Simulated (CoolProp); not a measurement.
A simple Rankine cycle with R1234yf: condensing at 303.15 K, boiler at 2.83 MPa, turbine inlet 373.9 K, turbine efficiency 0.75, pump efficiency 0.7, no recuperator. Each further row changes one setting.

Model: reference Helmholtz-energy equation of state, Lemmon 2022, in CoolProp.

| case | thermal efficiency (%) | net work (kJ/kg) | heat in (kJ/kg) | turbine exit temperature (K) | volume ratio over the turbine |
|---|---|---|---|---|---|
| as stated | 8.5 | 15.7 | 184 | 328.5 | [?] |
| turbine inlet 393.9 K | [?] | 18.5 | [?] | 353.1 | 4.00 |
| condensing temperature 295.15 K | 9.7 | 18.9 | [?] | 322.7 | 5.44 |
| boiler pressure 1.98 MPa | 6.7 | [?] | 200 | 345.9 | [?] |
| turbine efficiency 0.65 | 7.2 | 13.3 | 184 | 330.8 | 4.37 |

Complete the blanks.


- as stated, volume ratio over the turbine: 4.32
- turbine inlet 393.9 K, thermal efficiency (%): 8.7
- turbine inlet 393.9 K, heat in (kJ/kg): 213
- condensing temperature 295.15 K, heat in (kJ/kg): 195
- boiler pressure 1.98 MPa, net work (kJ/kg): 13.5
- boiler pressure 1.98 MPa, volume ratio over the turbine: 2.70
